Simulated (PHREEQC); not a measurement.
Part of a PHREEQC output (ion-association model, phreeqc.dat) (species under 1e-09 mol/kgw left out):

```
Initial solution 1.

-----------------------------Solution composition------------------------------

	Elements           Molality       Moles

	F                 5.236e-01   5.236e-01
	Na                3.600e-03   3.600e-03

----------------------------Description of solution----------------------------

                                       pH  =   1.545      Charge balance
                                       pe  =   4.000
    Specific Conductance (µS/cm,  25°C)  = 10983
                        Density (g/cm³)  =   1.00128
                               Volume (L)  =   1.00926
                        Activity of water  =   0.991
                 Ionic strength (mol/kgw)  =   3.651e-02
                       Mass of water (kg)  =   1.000e+00
                 Total alkalinity (eq/kg)  =  -5.200e-01
                       Temperature (°C)  =  25.00
                  Electrical balance (eq)  =  -2.525e-10
 Percent error, 100*(Cat-|An|)/(Cat+|An|)  =  -0.00
                               Iterations  =   9
                                  Total H  = 1.115324e+02
                                  Total O  = 5.550622e+01

----------------------------Distribution of species----------------------------

                                               Log       Log       Log    mole V
   Species          Molality    Activity  Molality  Activity     Gamma  cm³/mol

   H+              3.293e-02   2.853e-02    -1.482    -1.545    -0.062      0.00
   H2O             5.551e+01   9.909e-01     1.744    -0.004     0.000     18.07
F             5.236e-01
   HF              4.637e-01   4.676e-01    -0.334    -0.330     0.004     12.50
   HF2-            2.337e-02   1.961e-02    -1.631    -1.708    -0.076     22.21
   F-              1.314e-02   1.093e-02    -1.882    -1.961    -0.080     -1.17
   NaF             1.881e-05   1.897e-05    -4.726    -4.722     0.004      7.26
Na            3.600e-03
   Na+             3.581e-03   3.016e-03    -2.446    -2.521    -0.075     -1.25
   NaF             1.881e-05   1.897e-05    -4.726    -4.722     0.004      7.26

------------------------------Saturation indices-------------------------------

  Phase               SI** log IAP   log K(298 K,   1 atm)

  H2(g)           -11.14    -14.24   -3.10  H2
  H2O(g)           -1.51     -0.00    1.50  H2O
  O2(g)           -61.02    -63.91   -2.89  O2

**For a gas, SI = log10(fugacity). Fugacity = pressure * phi / 1 atm.
  For ideal gases, phi = 1.
```

Q: What share of the F does its main species hold, and what mean charge does dissolved F carry?

A: HF holds 89 % of the F; over all its species the charge per F is -0.07.

No solid was allowed to form. Species that the database lacks are ignored. Rows of some solids may be left out of the saturation table. The pe isn't typed and stays at its default of 4, so the indices of metals, sulfur and redox gases mean little. The printed conductance leaves out ions that have no diffusion coefficient in the database.
